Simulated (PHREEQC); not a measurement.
PHREEQC input (ion-association model, phreeqc.dat):

```
SOLUTION 1
  temp 75
  units mol/kgw
  pH 7 charge
  F 0.24
  B 0.000264
  Na 0.011132
  Cl 0.011
END
```

Output (species under 1e-08 mol/kgw left out):

```
Initial solution 1.

-----------------------------Solution composition------------------------------

	Elements           Molality       Moles

	B                 2.640e-04   2.640e-04
	Cl                1.100e-02   1.100e-02
	F                 2.400e-01   2.400e-01
	Na                1.113e-02   1.113e-02

----------------------------Description of solution----------------------------

                                       pH  =   1.972      Charge balance
                                       pe  =   4.000
    Specific Conductance (µS/cm,  75°C)  = 12662
                        Density (g/cm³)  =   0.97694
                               Volume (L)  =   1.02918
                        Activity of water  =   0.995
                 Ionic strength (mol/kgw)  =   2.333e-02
                       Mass of water (kg)  =   1.000e+00
                 Total alkalinity (eq/kg)  =  -2.399e-01
                       Temperature (°C)  =  75.00
                  Electrical balance (eq)  =   5.024e-19
 Percent error, 100*(Cat-|An|)/(Cat+|An|)  =   0.00
                               Iterations  =  11
                                  Total H  = 1.112515e+02
                                  Total O  = 5.550622e+01

----------------------------Distribution of species----------------------------

                                               Log       Log       Log    mole V
   Species          Molality    Activity  Molality  Activity     Gamma  cm³/mol

   H+              1.223e-02   1.068e-02    -1.913    -1.972    -0.059      0.00
   H2O             5.551e+01   9.955e-01     1.744    -0.002     0.000     18.48
B             2.640e-04
   BF4-            2.627e-04   2.232e-04    -3.580    -3.651    -0.071     (0)
   BF3OH-          1.222e-06   1.038e-06    -5.913    -5.984    -0.071     (0)
   BF2(OH)2-       4.367e-08   3.710e-08    -7.360    -7.431    -0.071     (0)
Cl            1.100e-02
   Cl-             1.100e-02   9.314e-03    -1.959    -2.031    -0.072     17.75
F             2.400e-01
   HF              2.209e-01   2.221e-01    -0.656    -0.653     0.002     13.82
   F-              6.161e-03   5.207e-03    -2.210    -2.283    -0.073     -2.24
   HF2-            5.907e-03   5.018e-03    -2.229    -2.299    -0.071     22.57
   BF4-            2.627e-04   2.232e-04    -3.580    -3.651    -0.071     (0)
   NaF             2.821e-05   2.836e-05    -4.550    -4.547     0.002      8.38
   BF3OH-          1.222e-06   1.038e-06    -5.913    -5.984    -0.071     (0)
   BF2(OH)2-       4.367e-08   3.710e-08    -7.360    -7.431    -0.071     (0)
Na            1.113e-02
   Na+             1.110e-02   9.465e-03    -1.955    -2.024    -0.069      0.18
   NaF             2.821e-05   2.836e-05    -4.550    -4.547     0.002      8.38

------------------------------Saturation indices-------------------------------

  Phase               SI** log IAP   log K(348 K,   1 atm)

  H2(g)           -12.15    -15.28   -3.13  H2
  H2O(g)           -0.42     -0.00    0.42  H2O
  Halite           -5.66     -4.05    1.60  NaCl
  O2(g)           -44.91    -48.01   -3.10  O2

**For a gas, SI = log10(fugacity). Fugacity = pressure * phi / 1 atm.
  For ideal gases, phi = 1.
```

This is a speciation only: nothing precipitates in the calculation. Constants without temperature data keep their 25 °C values here. Real BF4- forms and hydrolyses slowly; the run takes it at equilibrium. Rows of some solids may be left out of the saturation table. The pe isn't typed and stays at its default of 4, so the indices of metals, sulfur and redox gases mean little. The printed conductance leaves out ions that have no diffusion coefficient in the database. Solids whose constants lack an enthalpy keep their 25 °C log K in the table.
